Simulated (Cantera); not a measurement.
What does this Cantera script print?

```python
import numpy as np
import cantera as ct

gas = ct.Solution("gri30.yaml")
gas.TPX = 1523, 180000, {'C2H4': 1, 'O2': 7.7, 'N2': 36.4}
reactor = ct.IdealGasReactor(gas, energy="on", clone=False)
net = ct.ReactorNet([reactor])
net.rtol, net.atol = 1e-08, 1e-16
show = ['C2H4', 'O2', 'CH3', 'CH2CO', 'H2O2']
times = np.geomspace(3e-06, 0.2, 12)

steps = ct.SolutionArray(gas, extra=["t"])
rows = []
print(f"{'t/s':>10s}{'T/K':>9s}{'P/Pa':>11s}" + "".join(f"{s:>11s}" for s in show))
for t in times:
    while net.time < t:
        t_next = net.step()
        steps.append(gas.state, t=t_next)
    rows.append([np.interp(t, steps.t, y) for y in (steps.T, steps.P, *steps(*show).X.T)])
    print(f"{t:10.3e}{rows[-1][0]:9.1f}{rows[-1][1]:11.4g}" + "".join(f"{x:11.3e}" for x in rows[-1][2:]))
rate = np.gradient(steps.T, steps.t)
print("integrator steps:", len(steps.t))
if steps.T.max() > steps.T[0] + 200:
    print(f"time of steepest temperature rise: {steps.t[rate.argmax()]:.4e} s")
gas.TPX = 1523, 180000, {'C2H4': 1, 'O2': 7.7, 'N2': 36.4}
gas.equilibrate("UV")
print(f"equilibrium (UV): T = {gas.T:.1f} K  " + "  ".join(f"{s} {gas[s].X[0]:.3e}" for s in show))
```

Output:

```
       t/s      T/K       P/Pa       C2H4         O2        CH3      CH2CO       H2O2
 3.000e-06   1523.0    1.8e+05  2.217e-02  1.707e-01  1.034e-08  1.237e-08  9.662e-15
 8.235e-06   1523.0    1.8e+05  2.217e-02  1.707e-01  3.796e-07  4.474e-07  1.717e-11
 2.260e-05   1564.8  1.856e+05  1.718e-02  1.641e-01  5.586e-04  1.760e-03  2.981e-05
 6.205e-05   2233.7  2.684e+05  2.029e-26  1.014e-01  3.439e-17  3.031e-19  1.735e-07
 1.703e-04   2411.8  2.867e+05  3.072e-29  1.024e-01  1.650e-18  3.157e-21  1.206e-07
 4.675e-04   2447.7  2.904e+05  4.679e-30  1.025e-01  6.428e-19  7.714e-22  1.408e-07
 1.283e-03   2446.3  2.902e+05  4.346e-30  1.021e-01  6.150e-19  7.279e-22  1.405e-07
 3.523e-03   2441.6  2.896e+05  3.937e-30  1.011e-01  5.754e-19  6.730e-22  1.384e-07
 9.670e-03   2432.2  2.885e+05  3.220e-30  9.919e-02  5.027e-19  5.729e-22  1.343e-07
 2.654e-02   2421.4  2.871e+05  2.544e-30  9.699e-02  4.295e-19  4.736e-22  1.297e-07
 7.286e-02   2417.8  2.867e+05  2.349e-30  9.625e-02  4.071e-19  4.437e-22  1.281e-07
 2.000e-01   2417.7  2.867e+05  2.344e-30  9.623e-02  4.065e-19  4.430e-22  1.281e-07
integrator steps: 1554
time of steepest temperature rise: 2.7381e-05 s
equilibrium (UV): T = 2417.7 K  C2H4 3.102e-30  O2 9.623e-02  CH3 6.246e-19  CH2CO 6.355e-22  H2O2 1.281e-07
```

Computed with Cantera and GRI-Mech 3.0 (53 species, 325 reactions). GRI-Mech 3.0 was tuned for natural gas; its chemistry of ethylene as a main component is partial and can be far from experiment.
